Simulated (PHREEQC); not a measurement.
PHREEQC input (ion-association model, wateq4f.dat):

```
SOLUTION 1
  temp 25
  units mmol/kgw
  pH 7 charge
  F 14.062
  N(-3) 6.8
  Si 0.077
  Cl 0.61
END
```

Output (species under 1e-10 mol/kgw left out):

```
Initial solution 1.

-----------------------------Solution composition------------------------------

	Elements           Molality       Moles

	Cl                6.100e-04   6.100e-04
	F                 1.406e-02   1.406e-02
	N(-3)             6.800e-03   6.800e-03
	Si                7.700e-05   7.700e-05

----------------------------Description of solution----------------------------

                                       pH  =   3.150      Charge balance
                                       pe  =   4.000
                        Activity of water  =   1.000
                 Ionic strength (mol/kgw)  =   7.646e-03
                       Mass of water (kg)  =   1.000e+00
                 Total alkalinity (eq/kg)  =  -7.872e-03
                       Temperature (°C)  =  25.00
                  Electrical balance (eq)  =  -7.709e-15
 Percent error, 100*(Cat-|An|)/(Cat+|An|)  =  -0.00
                               Iterations  =  19
                                  Total H  = 1.110472e+02
                                  Total O  = 5.550622e+01

----------------------------Distribution of species----------------------------

                                               Log       Log       Log    mole V
   Species          Molality    Activity  Molality  Activity     Gamma  cm³/mol

   H+              7.687e-04   7.085e-04    -3.114    -3.150    -0.035      0.00
   H2O             5.551e+01   9.996e-01     1.744    -0.000     0.000     18.07
Cl            6.100e-04
   Cl-             6.100e-04   5.558e-04    -3.215    -3.255    -0.040     (0)
F             1.406e-02
   F-              6.641e-03   6.049e-03    -2.178    -2.218    -0.041     (0)
   HF              6.417e-03   6.428e-03    -2.193    -2.192     0.001     (0)
   HF2-            1.638e-04   1.492e-04    -3.786    -3.826    -0.041     (0)
   H2F2            1.075e-04   1.077e-04    -3.969    -3.968     0.001     (0)
   SiF6-2          7.700e-05   5.376e-05    -4.114    -4.270    -0.156     (0)
N(-3)         6.800e-03
   NH4+            6.800e-03   6.204e-03    -2.167    -2.207    -0.040     (0)
   NH3             4.990e-09   4.990e-09    -8.302    -8.302     0.000     (0)
Si            7.700e-05
   SiF6-2          7.700e-05   5.376e-05    -4.114    -4.270    -0.156     (0)
   H4SiO4          2.867e-09   2.872e-09    -8.543    -8.542     0.001     (0)

------------------------------Saturation indices-------------------------------

  Phase               SI** log IAP   log K(298 K,   1 atm)

  Chalcedony       -4.99     -8.54   -3.55  SiO2
  Cristobalite     -4.95     -8.54   -3.59  SiO2
  H2(g)           -14.30    -17.45   -3.15  H2
  H2O(g)           -1.51     -0.00    1.51  H2O
  NH3(g)          -10.07     -8.30    1.77  NH3
  O2(g)           -54.59    -57.48   -2.89  O2
  Quartz           -4.56     -8.54   -3.98  SiO2
  Silicagel        -5.52     -8.54   -3.02  SiO2
  SiO2(a)          -5.83     -8.54   -2.71  SiO2

**For a gas, SI = log10(fugacity). Fugacity = pressure * phi / 1 atm.
  For ideal gases, phi = 1.
```

This is a speciation only: nothing precipitates in the calculation. Complexes and solids missing from the database can't appear. SiF6-2 is the database's only silicon fluoride. Rows of some solids may be left out of the saturation table. The pe isn't typed and stays at its default of 4, so the indices of metals, sulfur and redox gases mean little.
